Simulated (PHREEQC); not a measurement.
Consider water at 20 °C with 0.12 mol Pb(NO3)2, 4.8e-05 mol ZnCl2, 0.0056 mol NaH2PO4 and 0.011 mol Na2SO4 per kg of water. Closed to the air; pH follows from the charge balance.

Model: ion-association model, wateq4f.dat, run in PHREEQC.

Each row changes one thing in this solution. This is a speciation only: nothing precipitates in the calculation.

```csv
case,pH,ionic strength (mol/kgw),NO3- (mol/kgw),SO4-2 (mol/kgw),NaSO4- (mol/kgw),Cl- (mol/kgw),SI of Mirabilite (Na2SO4:10H2O),SI of Goslarite (ZnSO4:7H2O)
as made,4.35,0.270,0.192,0.00294,0.000104,5.93e-5,-5.18,-5.99
Pb(NO3)2 replaced by Ni(NO3)2 at the same molality,4.64,0.374,0.240,0.00470,0.000148,8.93e-5,-5.05,-5.89
Pb(NO3)2 from 0.12 to 0.108 mol/kgw,4.38,0.248,0.174,0.00300,0.000109,6.07e-5,-5.15,-5.95
diluted 2-fold with water,4.51,0.148,0.102,0.00164,3.59e-5,3.35e-5,-5.89,-6.36
Na2SO4 from 0.011 to 0.0055 mol/kgw,4.33,0.266,0.190,0.00144,3.08e-5,5.84e-5,-5.92,-6.28
```

Some of these states are supersaturated (in Clpyromorphite, Hxypyromorphite, Ni3(PO4)2, for instance). H3PO4, which wateq4f.dat lacks, is added to it with the constant of phreeqc.dat. The database has no phosphate complexes of Pb, Zn.
